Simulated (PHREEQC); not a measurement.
PHREEQC input (ion-association model, wateq4f.dat):

```
SOLUTION 1
  temp 50
  units mmol/kgw
  pH 7 charge
  F 22.6
  Si 3.4
  N(-3) 6.8
  As(5) 25
END
```

Output (species under 1e-10 mol/kgw left out):

```
Initial solution 1.

-----------------------------Solution composition------------------------------

	Elements           Molality       Moles

	As(5)             2.500e-02   2.500e-02
	F                 2.260e-02   2.260e-02
	N(-3)             6.800e-03   6.800e-03
	Si                3.400e-03   3.400e-03

----------------------------Description of solution----------------------------

                                       pH  =   2.129      Charge balance
                                       pe  =   4.000
                        Activity of water  =   0.999
                 Ionic strength (mol/kgw)  =   1.769e-02
                       Mass of water (kg)  =   1.000e+00
                 Total alkalinity (eq/kg)  =  -4.080e-02
                       Temperature (°C)  =  50.00
                  Electrical balance (eq)  =   4.501e-12
 Percent error, 100*(Cat-|An|)/(Cat+|An|)  =   0.00
                               Iterations  =   9
                                  Total H  = 1.111237e+02
                                  Total O  = 5.560965e+01

----------------------------Distribution of species----------------------------

                                               Log       Log       Log    mole V
   Species          Molality    Activity  Molality  Activity     Gamma  cm³/mol

   H+              8.344e-03   7.422e-03    -2.079    -2.129    -0.051      0.00
   H2O             5.551e+01   9.991e-01     1.744    -0.000     0.000     18.23
As(5)         2.500e-02
   H3AsO4          1.539e-02   1.545e-02    -1.813    -1.811     0.002     (0)
   H2AsO4-         9.608e-03   8.370e-03    -2.017    -2.077    -0.060     (0)
   HAsO4-2         1.498e-07   8.626e-08    -6.825    -7.064    -0.240     (0)
F             2.260e-02
   HF              6.793e-03   6.821e-03    -2.168    -2.166     0.002     (0)
   SiF6-2          2.541e-03   1.486e-03    -2.595    -2.828    -0.233     (0)
   F-              4.406e-04   3.824e-04    -3.356    -3.418    -0.062     (0)
   H2F2            4.702e-05   4.721e-05    -4.328    -4.326     0.002     (0)
   HF2-            1.303e-05   1.131e-05    -4.885    -4.947    -0.062     (0)
N(-3)         6.800e-03
   NH4+            6.800e-03   5.924e-03    -2.167    -2.227    -0.060     (0)
   NH3             2.307e-09   2.307e-09    -8.637    -8.637     0.000     (0)
Si            3.400e-03
   SiF6-2          2.541e-03   1.486e-03    -2.595    -2.828    -0.233     (0)
   H4SiO4          8.589e-04   8.624e-04    -3.066    -3.064     0.002     (0)

------------------------------Saturation indices-------------------------------

  Phase               SI** log IAP   log K(323 K,   1 atm)

  As2O5(cr)       -11.42     -3.62    7.80  As2O5
  Chalcedony        0.22     -3.06   -3.28  SiO2
  Cristobalite      0.21     -3.06   -3.28  SiO2
  H2(g)           -12.26    -15.51   -3.25  H2
  H2O(g)           -0.91     -0.00    0.91  H2O
  NH3(g)           -9.94     -8.64    1.31  NH3
  O2(g)           -50.89    -53.92   -3.03  O2
  Quartz            0.58     -3.06   -3.64  SiO2
  Silicagel        -0.30     -3.06   -2.77  SiO2
  SiO2(a)          -0.54     -3.06   -2.52  SiO2

**For a gas, SI = log10(fugacity). Fugacity = pressure * phi / 1 atm.
  For ideal gases, phi = 1.
```

Precipitation was switched off in this run. Saturation is exceeded, for instance for Quartz (slow to form), Chalcedony (slow to form); the values hold only as long as no solid forms. At this temperature some constants are extrapolated from 25 °C, and those without enthalpy data are left unchanged. SiF6-2 is the database's only silicon fluoride. Rows of some solids may be left out of the saturation table. The pe isn't typed and stays at its default of 4, so the indices of metals, sulfur and redox gases mean little. Solids whose constants lack an enthalpy keep their 25 °C log K in the table.
